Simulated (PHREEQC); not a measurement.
PHREEQC input (ion-association model, phreeqc.dat):

```
SOLUTION 1
  temp 70
  units mol/kgw
  pH 7 charge
  Cl 0.123
  Zn 0.06
  Na 0.003
END
```

Output (species under 1e-10 mol/kgw left out):

```
Initial solution 1.

-----------------------------Solution composition------------------------------

	Elements           Molality       Moles

	Cl                1.230e-01   1.230e-01
	Na                3.000e-03   3.000e-03
	Zn                6.000e-02   6.000e-02

----------------------------Description of solution----------------------------

                                       pH  =   4.760      Charge balance
                                       pe  =   4.000
    Specific Conductance (µS/cm,  70°C)  = 19907
                        Density (g/cm³)  =   0.98489
                               Volume (L)  =   1.02382
                        Activity of water  =   0.997
                 Ionic strength (mol/kgw)  =   1.416e-01
                       Mass of water (kg)  =   1.000e+00
                 Total alkalinity (eq/kg)  =   4.166e-13
                       Temperature (°C)  =  70.00
                  Electrical balance (eq)  =   3.931e-11
 Percent error, 100*(Cat-|An|)/(Cat+|An|)  =   0.00
                               Iterations  =   7
                                  Total H  = 1.110125e+02
                                  Total O  = 5.550624e+01

----------------------------Distribution of species----------------------------

                                               Log       Log       Log    mole V
   Species          Molality    Activity  Molality  Activity     Gamma  cm³/mol

   H+              2.177e-05   1.736e-05    -4.662    -4.760    -0.098      0.00
   OH-             1.297e-08   9.278e-09    -7.887    -8.033    -0.146     -3.59
   H2O             5.551e+01   9.972e-01     1.744    -0.001     0.000     18.43
Cl            1.230e-01
   Cl-             1.014e-01   7.322e-02    -0.994    -1.135    -0.142     18.24
   ZnCl+           1.863e-02   1.351e-02    -1.730    -1.869    -0.139     12.38
   ZnCl2           1.173e-03   1.212e-03    -2.931    -2.916     0.014     48.52
   ZnCl3-          1.736e-04   1.259e-04    -3.760    -3.900    -0.139     18.21
   ZnCl4-2         2.060e-05   6.299e-06    -4.686    -5.201    -0.515    149.88
   ZnOHCl          1.648e-06   1.702e-06    -5.783    -5.769     0.014     (0)
Na            3.000e-03
   Na+             3.000e-03   2.240e-03    -2.523    -2.650    -0.127      0.35
Zn            6.000e-02
   Zn+2            3.998e-02   1.223e-02    -1.398    -1.913    -0.515    -26.84
   ZnCl+           1.863e-02   1.351e-02    -1.730    -1.869    -0.139     12.38
   ZnCl2           1.173e-03   1.212e-03    -2.931    -2.916     0.014     48.52
   ZnCl3-          1.736e-04   1.259e-04    -3.760    -3.900    -0.139     18.21
   ZnCl4-2         2.060e-05   6.299e-06    -4.686    -5.201    -0.515    149.88
   ZnOH+           2.011e-05   1.494e-05    -4.697    -4.826    -0.129     (0)
   ZnOHCl          1.648e-06   1.702e-06    -5.783    -5.769     0.014     (0)
   Zn(OH)2         4.914e-10   5.076e-10    -9.309    -9.294     0.014     (0)

------------------------------Saturation indices-------------------------------

  Phase               SI** log IAP   log K(343 K,   1 atm)

  H2(g)           -17.70    -20.84   -3.14  H2
  H2O(g)           -0.52     -0.00    0.51  H2O
  Halite           -5.39     -3.79    1.60  NaCl
  O2(g)           -35.00    -38.08   -3.09  O2
  Zn(OH)2(e)       -3.89      7.61   11.50  Zn(OH)2

**For a gas, SI = log10(fugacity). Fugacity = pressure * phi / 1 atm.
  For ideal gases, phi = 1.
```

Precipitation was switched off in this run. Complexes and solids missing from the database can't appear. At this temperature some constants are extrapolated from 25 °C, and those without enthalpy data are left unchanged. Rows of some solids may be left out of the saturation table. The pe isn't typed and stays at its default of 4, so the indices of metals, sulfur and redox gases mean little. The printed conductance leaves out ions that have no diffusion coefficient in the database. Solids whose constants lack an enthalpy keep their 25 °C log K in the table.
